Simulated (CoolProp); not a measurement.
A single-stage vapour-compression cycle with the fluid: evaporating at 206.15 K (dew point), condensing at 273.15 K (bubble point), superheat 10 K, subcooling 2 K, compressor efficiency 0.65, no pressure losses. The same conditions are run with several fluids, on thermodynamics alone (safety and materials aside).

Model: reference Helmholtz-energy equation of state of each fluid (C2F6 (R116): Lemmon 2006; fluoroethane (R161): Wu 2012; R1234yf: Lemmon 2022; C3F8 (R218): Lemmon 2006; ethane: Bücker 2006), in CoolProp.

Task: Rank C2F6 (R116), fluoroethane (R161), R1234yf, C3F8 (R218), ethane by cooling COP, highest first.

Result: fluoroethane (R161) (1.53), R1234yf (1.48), ethane (1.32), C3F8 (R218) (1.24), C2F6 (R116) (1.03)

```json
[
 {"fluid": "C2F6 (R116)", "pressure ratio": "10.4", "discharge temperature (K)": "298.0", "refrigerating effect (kJ/kg)": "46.6", "volumetric capacity (kJ/m³)": "672"},
 {"fluid": "fluoroethane (R161)", "pressure ratio": "20.9", "discharge temperature (K)": "393.8", "refrigerating effect (kJ/kg)": "335", "volumetric capacity (kJ/m³)": "189"},
 {"fluid": "R1234yf", "pressure ratio": "23.3", "discharge temperature (K)": "324.3", "refrigerating effect (kJ/kg)": "128", "volumetric capacity (kJ/m³)": "111"},
 {"fluid": "C3F8 (R218)", "pressure ratio": "20.4", "discharge temperature (K)": "288.0", "refrigerating effect (kJ/kg)": "57.9", "volumetric capacity (kJ/m³)": "125"},
 {"fluid": "ethane", "pressure ratio": "8.39", "discharge temperature (K)": "357.3", "refrigerating effect (kJ/kg)": "287", "volumetric capacity (kJ/m³)": "1450"}
]
```
